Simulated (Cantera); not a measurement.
A Cantera script and what it prints.

```python
import numpy as np
import cantera as ct

gas_names = [...]  # 136 gases of nasa_gas.yaml made of C, H, N, O
cond_names = """
    C(gr) C6H6(L) C7H8(L) C8H18(L),n-octa H2O(s) H2O(L)
""".split()


# ... load() reads the species with a 1 bar reference pressure and builds the phases ...
atoms = {
    'CH3OH': {'C': 1, 'H': 4, 'O': 1},
    'H2': {'H': 2},
    'NH3': {'N': 1, 'H': 3},
}
top_T = {'C(gr)': 4500}  # K; cautious upper limits of use, not melting points


# ... equilibrate(T, P, feed) seeds the gas with the atoms and calls Mixture.equilibrate('TP', solver="vcs", rtol=1e-11, max_steps=5000) ...
results = []
feed = {'CH3OH': 1, 'H2': 4.4, 'NH3': 0.54}  # mol
T = 825  # K
P = 13332.2  # Pa
mix = equilibrate(T, P, feed)
results.append((T, P, feed, dict(zip(mix.species_names, mix.species_moles))))
print(gas.report(threshold=0.0001))
for i in range(1, mix.n_phases):
    print(f"{mix.phase(i).name:16s} {mix.phase_moles(i):12.5e} mol")
```

It prints:

```
       temperature   825 K
          pressure   13332 Pa
           density   0.013093 kg/m^3
  mean mol. weight   6.7364 kg/kmol
   phase of matter   gas

                          1 kg             1 kmol
                     ---------------   ---------------
          enthalpy       -2.0805e+06       -1.4015e+07  J
   internal energy       -3.0988e+06       -2.0875e+07  J
           entropy             29781        2.0062e+05  J/K
    Gibbs function        -2.665e+07       -1.7952e+08  J
 heat capacity c_p            4942.8             33297  J/K
 heat capacity c_v            3708.6             24982  J/K

                      mass frac. Y      mole frac. X     chem. pot. / RT
                     ---------------   ---------------   ---------------
               CH4           0.17038          0.071541           -39.922
                CO           0.19631          0.047212           -46.307
               CO2           0.08746          0.013387           -91.342
                H2           0.23049           0.77017           -19.325
               H2O           0.16359          0.061172            -64.36
                N2           0.15167          0.036473           -29.717
     [ +130 minor]        0.00010285        4.0505e-05

C(gr)             2.23253e-02 mol
```

Cantera equilibrium calculation (NASA polynomials, part measured and part estimated; ideal gas, pure solids and liquids).
